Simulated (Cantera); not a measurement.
A freely propagating, adiabatic, planar premixed flame of C2H4 : O2 : N2 = 1 : 2.14 : 8.06 (molar parts), unburnt at 450 K and 0.987 atm; mixture-averaged transport, grid criteria slope 0.08 and curve 0.16, no radiation.

Cantera simulation using GRI-Mech 3.0 (53 species, 325 reactions); the numbers are that mechanism's predictions, not measurements. GRI-Mech 3.0 was tuned for natural gas; its chemistry of ethylene as a main component is partial and can be far from experiment. Burning velocities carry a grid error of a few per cent, more on coarse grids.

x: mole fraction of selected species; z is measured from the peak of heat release.

| z (mm) | T (K) | u (m/s) | x C2H4 | x O2 | x C2H | x C2H2 | x CH2O | x HO2 |
|---|---|---|---|---|---|---|---|---|
| -0.693 | 450 | 1.56 | 0.0892 | 0.191 | <1e-8 | 1.21e-8 | 4.04e-8 | [?] |
| -0.462 | 450 | 1.57 | 0.0891 | 0.191 | <1e-8 | 1.16e-7 | 3.95e-7 | [?] |
| -0.346 | 452 | 1.58 | 0.0889 | 0.190 | <1e-8 | 1.11e-6 | 3.81e-6 | [?] |
| -0.231 | 469 | 1.64 | 0.0881 | 0.188 | <1e-8 | 1.48e-5 | 4.86e-5 | [?] |
| -0.115 | 748 | 2.69 | 0.0765 | 0.164 | <1e-8 | 0.000552 | 0.00129 | [?] |
| -0.0577 | 1181 | 4.34 | 0.0520 | 0.124 | 6.90e-8 | 0.00232 | 0.00236 | [?] |
| 0 | 1608 | 6.06 | 0.0217 | 0.0769 | 3.54e-6 | 0.00579 | 0.00128 | [?] |
| 0.0577 | 1900 | 7.26 | 0.00466 | 0.0420 | 1.74e-5 | 0.00616 | 0.000419 | [?] |
| 0.115 | 2057 | 7.90 | 0.000525 | 0.0216 | 1.79e-5 | 0.00281 | 0.000156 | [?] |
| 0.231 | 2147 | 8.23 | 2.00e-6 | 0.00664 | 1.82e-6 | 0.000163 | 1.14e-5 | [?] |
| 0.462 | 2175 | 8.29 | <1e-8 | 0.00253 | <1e-8 | 4.24e-7 | 2.87e-8 | [?] |
| 0.923 | 2200 | 8.36 | <1e-8 | 0.00185 | <1e-8 | <1e-8 | <1e-8 | [?] |
| 1.85 | 2232 | 8.46 | <1e-8 | 0.00138 | <1e-8 | <1e-8 | <1e-8 | [?] |

Question: Fill in the missing entries.

Answer: 
- -0.693, x HO2: 1.01e-7
- -0.462, x HO2: 8.00e-7
- -0.346, x HO2: 5.79e-6
- -0.231, x HO2: 5.35e-5
- -0.115, x HO2: 0.000675
- -0.0577, x HO2: 0.000852
- 0, x HO2: 0.000405
- 0.0577, x HO2: 8.14e-5
- 0.115, x HO2: 1.54e-5
- 0.231, x HO2: 1.84e-6
- 0.462, x HO2: 7.84e-7
- 0.923, x HO2: 6.01e-7
- 1.85, x HO2: 4.58e-7
